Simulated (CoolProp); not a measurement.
The fluid at 461.19 K and 0.525 MPa (stagnation) flows isentropically through a choked orifice. The same conditions are run with several fluids, on thermodynamics alone (safety and materials aside).

Values from CoolProp's reference Helmholtz-energy equation of state of each fluid (tetrahydrofuran: Fiedler 2023; methane: Setzmann 1991; isopentane: Lemmon 2006; ethane: Bücker 2006; nitrogen: Span 2000).

```csv
fluid,throat to inlet pressure ratio,mass flux (kg/(m² s)),throat temperature (K)
tetrahydrofuran,[?],1440,443.8
methane,0.554,[?],[?]
isopentane,0.601,[?],448.8
ethane,0.578,937,[?]
nitrogen,0.528,[?],384.7
```

Question: Complete the blanks.

Answer: 
- tetrahydrofuran, throat to inlet pressure ratio: 0.596
- methane, mass flux (kg/(m² s)): 706
- methane, throat temperature (K): 410.8
- isopentane, mass flux (kg/(m² s)): 1430
- ethane, throat temperature (K): 432.2
- nitrogen, mass flux (kg/(m² s)): 971
